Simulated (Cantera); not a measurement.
A perfectly stirred reactor is fed with C2H6 : O2 : N2 = 1.3 : 2.33 : 8.77 (molar parts), equivalence ratio 2.0, at 500000 Pa; it is adiabatic with a 450 K inlet, and is followed from long to short residence time, starting on the burning branch (τ in s: 0.052, 0.024, 0.011, 0.0051, 0.0023, 0.0011, 0.0005, 0.00023, 0.00011, 4.9e-05).

Model: GRI-Mech 3.0 (53 species, 325 reactions), integrated in Cantera.

x: mole fraction; the columns are a selection and need not sum to one.

```csv
τ (s),T (K),x C2H6,x O2,x HCO,x CH3,x OH,x H2O2,x HCN
0.052,1830,2.02e-5,0.000536,3.69e-8,0.000177,8.87e-6,?,6.64e-6
0.024,1834,3.73e-5,0.000977,5.05e-8,0.000247,1.16e-5,?,7.66e-6
0.011,1832,7.05e-5,0.00174,7.87e-8,0.000336,1.52e-5,?,8.24e-6
0.0051,1821,0.000134,0.00300,1.36e-7,0.000438,1.97e-5,?,8.09e-6
0.0023,1798,0.000269,0.00514,2.66e-7,0.000551,2.49e-5,?,6.93e-6
0.0011,1761,0.000542,0.00854,5.48e-7,0.000654,2.96e-5,?,4.85e-6
0.00050,1690,0.00135,0.0158,1.42e-6,0.000741,3.16e-5,?,1.94e-6
0.00023,450,0.105,0.188,<1e-12,<1e-12,<1e-12,<1e-12,<1e-12
0.00011,450,0.105,0.188,<1e-12,<1e-12,<1e-12,<1e-12,<1e-12
4.9e-5,450,0.105,0.188,<1e-12,<1e-12,<1e-12,<1e-12,<1e-12
```

Problem. What belongs in the gaps?

Solution. 
- 0.052, x H2O2: 1.14e-8
- 0.024, x H2O2: 2.29e-8
- 0.011, x H2O2: 4.66e-8
- 0.0051, x H2O2: 9.42e-8
- 0.0023, x H2O2: 1.98e-7
- 0.0011, x H2O2: 4.02e-7
- 0.00050, x H2O2: 9.65e-7
